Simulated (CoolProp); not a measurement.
The fluid at 427.61 K and 0.144 MPa flows at 0.055 m/s in a round tube of 10 mm bore and 45 µm roughness, fully developed (64/Re and Nu = 3.66 if laminar; Colebrook and Gnielinski if turbulent). The same conditions are run with several fluids, on thermodynamics alone (safety and materials aside).

Computed with CoolProp (reference Helmholtz-energy equation of state of each fluid (isobutane: Bücker 2006; CHF3 (R23): Penoncello 2003; methane: Setzmann 1991; n-hexane: Thol 2019; R124: de Vries 1995)).

Problem. Rank isobutane, CHF3 (R23), methane, n-hexane, R124 by Reynolds number, highest first.

Solution. n-hexane (221), R124 (167), isobutane (124), CHF3 (R23) (75.6), methane (23.8)

| fluid | Darcy friction factor | pressure drop (Pa/m) | heat-transfer coefficient (W/(m² K)) | mass flow (kg/h) |
|---|---|---|---|---|
| isobutane | 0.516 | 0.186 | 11.9 | 0.0370 |
| CHF3 (R23) | 0.847 | 0.364 | 7.54 | 0.0442 |
| methane | 2.69 | 0.265 | 20.1 | 0.0101 |
| n-hexane | 0.289 | 0.158 | 9.74 | 0.0560 |
| R124 | 0.384 | 0.324 | 8.94 | 0.0869 |

Transport values come from each fluid's own correlations; those of R124 are estimates that may be off by 10 % or more.
